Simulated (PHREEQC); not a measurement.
Solution (25 °C): 0.0028 mol/kgw Pb(NO3)2, 0.00041 mol/kgw CaCl2, 0.086 mol/kgw NaH2PO4 and 0.00025 mol/kgw NaCl. Closed to the air; pH follows from the charge balance.

Model: ion-association model, wateq4f.dat, run in PHREEQC.

| quantity | before | after |
|---|---|---|
| pH | 4.48 | 4.70 |
| ionic strength (mol/kgw) | 0.0956 | 0.0181 |
| Cl- (mol/kgw) | 0.00103 | 0.00101 |
| HPO4-2 (mol/kgw) | 0.000332 | 3.91e-5 |
| H3PO4 (mol/kgw) | 0.000320 | 2.18e-5 |
| Ca+2 (mol/kgw) | 0.000217 | 0.000360 |
| SI of Halite (NaCl) | -5.85 | -6.75 |
| SI of Hydroxyapatite (Ca5(PO4)3OH) | -10.68 | -10.00 |

Question: Which change was made?
(A) NaH2PO4 from 0.086 to 0.0086 mol/kgw
(B) Pb(NO3)2 from 0.0028 to 0.028 mol/kgw
(C) NaCl left out
(D) Pb(NO3)2 replaced by Zn(NO3)2 at the same molality

Answer: A, NaH2PO4 from 0.086 to 0.0086 mol/kgw

No solid was allowed to form. Some of these states are supersaturated (in Clpyromorphite, Hxypyromorphite, for instance). H3PO4, which wateq4f.dat lacks, is added to it with the constant of phreeqc.dat. The database has no phosphate complexes of Pb.
